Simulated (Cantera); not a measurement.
Feed: 1 mol CH4, 0.046 mol CO2, 0.76 mol N2, 2.5 mol H2, equilibrated at 18.0 bar.

Method: chemical equilibrium by Gibbs-energy minimisation in Cantera with the NASA 1993 tables (ideal gas, pure condensed phases). Candidate condensed phases: C, C6H6, C7H8, C8H18, H2O; 169 gas species. Ions and electrons are included (thermal ionisation). Rates play no part.

Problem. Which condensed phases are stable at each of these points (T (°C)): 2727, 2977, 3227, 3477, 3727, 3977, 4227, 4477, 4727?

Solution. 
```json
[
 {"T (°C)": "2727", "condensed phases": "C(graphite)", "C condensed (%)": "5.3"},
 {"T (°C)": "2977", "condensed phases": "gas only", "C condensed (%)": "0.0"},
 {"T (°C)": "3227", "condensed phases": "gas only", "C condensed (%)": "0.0"},
 {"T (°C)": "3477", "condensed phases": "gas only", "C condensed (%)": "0.0"},
 {"T (°C)": "3727", "condensed phases": "gas only", "C condensed (%)": "0.0"},
 {"T (°C)": "3977", "condensed phases": "gas only", "C condensed (%)": "0.0"},
 {"T (°C)": "4227", "condensed phases": "gas only", "C condensed (%)": "0.0"},
 {"T (°C)": "4477", "condensed phases": "gas only", "C condensed (%)": "0.0"},
 {"T (°C)": "4727", "condensed phases": "gas only", "C condensed (%)": "0.0"}
]
```

At 2727 °C the condensed part is C(graphite). From 2977 °C to 4727 °C nothing is condensed.
